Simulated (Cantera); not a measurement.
Cantera run:

```python
import numpy as np
import cantera as ct

gas_names = """
    Br Br2 H HBr H2 Si SiBr SiBr2 SiBr3 SiBr4 SiH SiHBr3 SiH2 SiH2Br2 SiH3 SiH3Br SiH4 Si2 Si3
""".split()
cond_names = """
    Br2(cr) Br2(L) Si(cr) Si(L)
""".split()


# ... load() reads the species with a 1 bar reference pressure and builds the phases ...
atoms = {
    'Si': {'Si': 1},
    'HBr': {'H': 1, 'Br': 1},
}
top_T = {}  # K; cautious upper limits of use, not melting points


# ... equilibrate(T, P, feed) seeds the gas with the atoms and calls Mixture.equilibrate('TP', solver="vcs", rtol=1e-11, max_steps=5000) ...
results = []
feed = {'Si': 1, 'HBr': 2}  # mol
T = 1273  # K
P = 1000  # Pa
mix = equilibrate(T, P, feed)
results.append((T, P, feed, dict(zip(mix.species_names, mix.species_moles))))
print(gas.report(threshold=1e-06))
for i in range(1, mix.n_phases):
    print(f"{mix.phase(i).name:16s} {mix.phase_moles(i):12.5e} mol")
```

It prints:

```
       temperature   1273 K
          pressure   1000 Pa
           density   0.0092609 kg/m^3
  mean mol. weight   98.02 kg/kmol
   phase of matter   gas

                          1 kg             1 kmol
                     ---------------   ---------------
          enthalpy       -1.6945e+05        -1.661e+07  J
   internal energy       -2.7743e+05       -2.7194e+07  J
           entropy            3316.1        3.2505e+05  J/K
    Gibbs function       -4.3909e+06        -4.304e+08  J
 heat capacity c_p            464.67             45547  J/K
 heat capacity c_v            379.84             37232  J/K

                      mass frac. Y      mole frac. X     chem. pot. / RT
                     ---------------   ---------------   ---------------
                Br        0.00057004        0.00069927           -24.074
                 H        4.8026e-08        4.6702e-06           -11.795
               HBr           0.19201            0.2326           -35.869
                H2         0.0088213            0.4289            -23.59
              SiBr        2.6543e-06        2.4093e-06           -28.266
             SiBr2           0.44712           0.23325            -52.34
             SiBr3           0.05462          0.019992           -76.415
             SiBr4           0.28678          0.080845           -100.49
            SiHBr3         0.0099316         0.0036216           -88.209
           SiH2Br2        0.00015002         7.743e-05            -75.93
     [   +9 minor]        2.1873e-06        1.5402e-06

Br2(L)            0.00000e+00 mol
Si(cr)            3.82572e-01 mol
```

Method: chemical equilibrium by Gibbs-energy minimisation in Cantera with the NASA 1993 tables (ideal gas, pure condensed phases). The tables' values for SiBr3 are old estimates; treat these amounts as uncertain.
